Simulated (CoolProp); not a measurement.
A single-stage vapour-compression cycle with R1123: evaporating at 243.15 K (dew point), condensing at 294.15 K (bubble point), superheat 2 K, subcooling 5 K, compressor efficiency 0.85, no pressure losses. Each further row changes one setting.

Values from CoolProp's reference Helmholtz-energy equation of state, Akasaka 2020.

| case | cooling COP | pressure ratio | discharge temperature (K) | refrigerating effect (kJ/kg) | volumetric capacity (kJ/m³) |
|---|---|---|---|---|---|
| as stated | 3.09 | 4.79 | 317.2 | 136 | 2420 |
| evaporating temperature 248.15 K | 3.58 | 3.98 | (withheld) | 138 | 2940 |
| condensing temperature 289.15 K | 3.57 | 4.21 | 310.6 | 144 | 2560 |
| subcooling 10 K | 3.27 | 4.79 | 317.2 | 144 | 2560 |
| superheat 12 K | 3.09 | 4.79 | 327.3 | 144 | 2430 |
| compressor efficiency 0.75 | (withheld) | 4.79 | (withheld) | 136 | 2420 |

Fill in the missing entries.


- evaporating temperature 248.15 K, discharge temperature (K): 314.6
- compressor efficiency 0.75, cooling COP: 2.72
- compressor efficiency 0.75, discharge temperature (K): 322.5
